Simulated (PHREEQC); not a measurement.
PHREEQC input (ion-association model, wateq4f.dat):

```
SOLUTION 1
  temp 50
  units mol/kgw
  pH 7 charge
  Se(4) 0.011
  Na 0.22
  Cl 0.17
END
```

Output (species under 1e-08 mol/kgw left out):

```
Initial solution 1.

-----------------------------Solution composition------------------------------

	Elements           Molality       Moles

	Cl                1.700e-01   1.700e-01
	Na                2.200e-01   2.200e-01
	Se(4)             1.100e-02   1.100e-02

----------------------------Description of solution----------------------------

                                       pH  =  11.561      Charge balance
                                       pe  =   4.000
                        Activity of water  =   0.993
                 Ionic strength (mol/kgw)  =   2.310e-01
                       Mass of water (kg)  =   1.000e+00
                 Total alkalinity (eq/kg)  =   2.800e-02
                       Temperature (°C)  =  50.00
                  Electrical balance (eq)  =  -6.922e-13
 Percent error, 100*(Cat-|An|)/(Cat+|An|)  =  -0.00
                               Iterations  =   8
                                  Total H  = 1.110404e+02
                                  Total O  = 5.556722e+01

----------------------------Distribution of species----------------------------

                                               Log       Log       Log    mole V
   Species          Molality    Activity  Molality  Activity     Gamma  cm³/mol

   OH-             2.800e-02   1.916e-02    -1.553    -1.718    -0.165     (0)
   H2O             5.551e+01   9.927e-01     1.744    -0.003     0.000     18.23
Cl            1.700e-01
   Cl-             1.700e-01   1.173e-01    -0.770    -0.931    -0.161     (0)
Na            2.200e-01
   Na+             2.200e-01   1.596e-01    -0.658    -0.797    -0.139     (0)
Se(4)         1.100e-02
   SeO3-2          1.100e-02   3.128e-03    -1.959    -2.505    -0.546     (0)
   HSeO3-          3.724e-06   2.720e-06    -5.429    -5.565    -0.136     (0)

------------------------------Saturation indices-------------------------------

  Phase               SI** log IAP   log K(323 K,   1 atm)

  H2(g)           -31.12    -34.37   -3.25  H2
  H2O(g)           -0.92     -0.00    0.91  H2O
  Halite           -3.36     -1.73    1.63  NaCl
  O2(g)           -13.17    -16.20   -3.03  O2
  SeO2            -17.24    -25.62   -8.38  SeO2

**For a gas, SI = log10(fugacity). Fugacity = pressure * phi / 1 atm.
  For ideal gases, phi = 1.
```

This is a speciation only: nothing precipitates in the calculation. Constants without temperature data keep their 25 °C values here. Rows of some solids may be left out of the saturation table. The pe isn't typed and stays at its default of 4, so the indices of metals, sulfur and redox gases mean little. Solids whose constants lack an enthalpy keep their 25 °C log K in the table.
